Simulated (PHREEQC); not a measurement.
Part of a PHREEQC output (ion-association model, phreeqc.dat) (species under 1e-09 mol/kgw left out):

```
Initial solution 1.

-----------------------------Solution composition------------------------------

	Elements           Molality       Moles

	B                 3.800e-05   3.800e-05
	Cu(2)             5.000e-03   5.000e-03
	N(5)              1.000e-02   1.000e-02
	S(6)              8.700e-05   8.700e-05

----------------------------Description of solution----------------------------

                                       pH  =   3.806      Charge balance
                                       pe  =   4.000
    Specific Conductance (µS/cm,  25°C)  = 1182
                        Density (g/cm³)  =   0.99782
                               Volume (L)  =   1.00313
                        Activity of water  =   1.000
                 Ionic strength (mol/kgw)  =   1.516e-02
                       Mass of water (kg)  =   1.000e+00
                 Total alkalinity (eq/kg)  =  -1.740e-04
                       Temperature (°C)  =  25.00
                  Electrical balance (eq)  =   2.733e-11
 Percent error, 100*(Cat-|An|)/(Cat+|An|)  =   0.00
                               Iterations  =   9
                                  Total H  = 1.110127e+02
                                  Total O  = 5.553668e+01

----------------------------Distribution of species----------------------------

                                               Log       Log       Log    mole V
   Species          Molality    Activity  Molality  Activity     Gamma  cm³/mol

   H+              1.736e-04   1.562e-04    -3.760    -3.806    -0.046      0.00
   H2O             5.551e+01   9.997e-01     1.744    -0.000     0.000     18.07
B             3.800e-05
   H3BO3           3.800e-05   3.813e-05    -4.420    -4.419     0.002     39.23
Cu(2)         5.000e-03
   Cu+2            4.975e-03   3.124e-03    -2.303    -2.505    -0.202    -26.34
   CuSO4           2.433e-05   2.441e-05    -4.614    -4.612     0.002     13.09
   CuOH+           2.265e-07   2.000e-07    -6.645    -6.699    -0.054     (0)
   Cu2(OH)2+2      2.867e-08   1.750e-08    -7.543    -7.757    -0.214     (0)
   Cu(OH)2         2.665e-09   2.675e-09    -8.574    -8.573     0.002     (0)
N(5)          1.000e-02
   NO3-            1.000e-02   8.790e-03    -2.000    -2.056    -0.056     29.58
S(6)          8.700e-05
   SO4-2           6.201e-05   3.828e-05    -4.208    -4.417    -0.210     14.86
   CuSO4           2.433e-05   2.441e-05    -4.614    -4.612     0.002     13.09
   HSO4-           6.575e-07   5.812e-07    -6.182    -6.236    -0.054     40.36

------------------------------Saturation indices-------------------------------

  Phase               SI** log IAP   log K(298 K,   1 atm)

  H2(g)           -15.66    -18.76   -3.10  H2
  H2O(g)           -1.50     -0.00    1.50  H2O
  O2(g)           -51.96    -54.85   -2.89  O2

**For a gas, SI = log10(fugacity). Fugacity = pressure * phi / 1 atm.
  For ideal gases, phi = 1.
```

Problem. What share of the S does its main species hold, and what mean charge does dissolved S carry?

Solution. SO4-2 holds 71 % of the S; over all its species the charge per S is -1.43.

No solid was allowed to form. Complexes and solids missing from the database can't appear. Rows of some solids may be left out of the saturation table. The pe isn't typed and stays at its default of 4, so the indices of metals, sulfur and redox gases mean little.
